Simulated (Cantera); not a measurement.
An adiabatic, constant-pressure homogeneous reactor starts with C2H4 : O2 : N2 = 1 : 4.11 : 12.7 (molar parts), equivalence ratio 0.73, at 1573 K and 2.27 atm. Integrator tolerance rtol = 1e-08.

Computed with Cantera and GRI-Mech 3.0 (53 species, 325 reactions). GRI-Mech 3.0 was tuned for natural gas; its chemistry of ethylene as a main component is partial and can be far from experiment.

Task: What does this change do: 1.3 parts H2O added?

Result: 
```csv
quantity,before,after
time of steepest temperature rise,12.0 µs,11.3 µs
temperature at 1.00 s,2852 K,2779 K
equilibrium temperature,2852 K,2779 K
x(C2H4) at 1.00 s,<1e-12 (gas-phase equilibrium <1e-12),<1e-12 (gas-phase equilibrium <1e-12)
x(O2) at 1.00 s,0.0618 (gas-phase equilibrium 0.0618),0.0575 (gas-phase equilibrium 0.0575)
x(C2H6) at 1.00 s,<1e-12 (gas-phase equilibrium <1e-12),<1e-12 (gas-phase equilibrium <1e-12)
x(CH4) at 1.00 s,<1e-12 (gas-phase equilibrium <1e-12),<1e-12 (gas-phase equilibrium <1e-12)
x(N2O) at 1.00 s,1.57e-6 (gas-phase equilibrium 1.57e-6),1.28e-6 (gas-phase equilibrium 1.28e-6)
x(C2H2) at 1.00 s,<1e-12 (gas-phase equilibrium <1e-12),<1e-12 (gas-phase equilibrium <1e-12)
x(CH2O) at 1.00 s,2.10e-10 (gas-phase equilibrium 2.10e-10),2.11e-10 (gas-phase equilibrium 2.11e-10)
```
